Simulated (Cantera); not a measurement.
Cantera run:

```python
import numpy as np
import cantera as ct

gas_names = """
    H2O NO H2
""".split()
cond_names = """
    VN(s) VO(s) VO(L)
""".split()


# ... load() reads the species with a 1 bar reference pressure and builds the phases ...
species = {s.name: s for s in load("nasa_gas.yaml", gas_names) + load("nasa_condensed.yaml", cond_names)}
# Each term lists the table entries of one substance; the one whose range holds T is used.
reactions = {
    'VN + 2 H2O(g) = NO(g) + 2 H2(g) + VO':
        [(-1, ['VN(s)']), (-2, ['H2O']), (1, ['NO']), (2, ['H2']), (1, ['VO(s)', 'VO(L)'])],
}


def pick(names, T):
    return next(species[n] for n in names if species[n].thermo.min_temp <= T <= species[n].thermo.max_temp)


results = []
for label, terms in reactions.items():
    print(label)
    print("     T/K   dH/kJ  dS/(J/K)   dG/kJ   log10 K")
    for T in [300, 1098, 1173, 1248, 1323, 1398, 1473, 1548, 1623, 1698, 1773]:
        used = [(nu, pick(names, T)) for nu, names in terms]
        dH = sum(nu * s.thermo.h(T) for nu, s in used) / 1e6
        dS = sum(nu * s.thermo.s(T) for nu, s in used) / 1e3
        dG = dH - T * dS / 1e3
        logK = -dG * 1e6 / (ct.gas_constant * T * np.log(10))
        results.append((label, T, dH, dS, dG, logK, [s.name for _, s in used]))
        print(f"{T:8g} {dH:8.1f} {dS:8.1f} {dG:8.1f} {logK:8.2f}")
```

Result:

```
VN + 2 H2O(g) = NO(g) + 2 H2(g) + VO
     T/K   dH/kJ  dS/(J/K)   dG/kJ   log10 K
     300    360.3     96.4    331.4   -57.70
    1098    377.9    126.3    239.1   -11.38
    1173    379.2    127.5    229.6   -10.23
    1248    380.4    128.5    220.0    -9.21
    1323    381.6    129.5    210.4    -8.30
    1398    382.8    130.3    200.6    -7.50
    1473    384.0    131.1    190.8    -6.77
    1548    385.1    131.9    180.9    -6.11
    1623    386.2    132.6    171.0    -5.50
    1698    387.3    133.2    161.1    -4.95
    1773    388.3    133.8    151.0    -4.45
```

Source: NASA polynomial tables (part measured, part estimated), evaluated in Cantera. VN, VO: taken at fixed stoichiometry. Condensed species are held in their standard states even where they would react or evaporate.
